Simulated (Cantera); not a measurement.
Input: 1 mol Cu₂O, 1.1 mol CH₄, 0.56 mol N₂, 18 mol CO, held at 13.3 mbar.

Method: chemical equilibrium by Gibbs-energy minimisation in Cantera with the NASA 1993 tables (ideal gas, pure condensed phases). Candidate condensed phases: C, C₆H₆, C₇H₈, C₈H₁₈, Cu, CuO, Cu(OH)₂, Cu₂O, H₂O; 139 gas species. The numbers say what is thermodynamically allowed, not how fast it happens. All values below are at 1950 °C.

Base state: CO 0.793, Cu 0.0835, H₂ 0.0829, N₂ 0.0226, H 0.0160, HCN 0.00140, C₂H₂ (acetylene) 0.000240, HNC 0.000115 (mole fractions); condensed: C(graphite).

Problem. What changes in the equilibrium state with this change: CH₄ from 1.1 to 1 mol?

Solution. 
```json
[
 {"species": "CO", "before": "0.793", "after": "0.800"},
 {"species": "Cu", "before": "0.0835", "after": "0.0842"},
 {"species": "H₂", "before": "0.0829", "after": "0.0766"},
 {"species": "HCN", "before": "0.00140", "after": "1.28e-5"},
 {"species": "N₂", "before": "0.0226", "after": "0.0236"},
 {"species": "H", "before": "0.0160", "after": "0.0154"},
 {"species": "C₂H₂ (acetylene)", "before": "0.000240", "after": "1.90e-8"},
 {"species": "HNC", "before": "0.000115", "after": "1.04e-6"},
 {"species": "CN", "before": "1.01e-5", "after": "9.51e-8"},
 {"species": "Cu₂", "before": "2.73e-5", "after": "2.78e-5"},
 {"species": "C(graphite), mol", "before": "0.0517", "after": "0"}
]
```
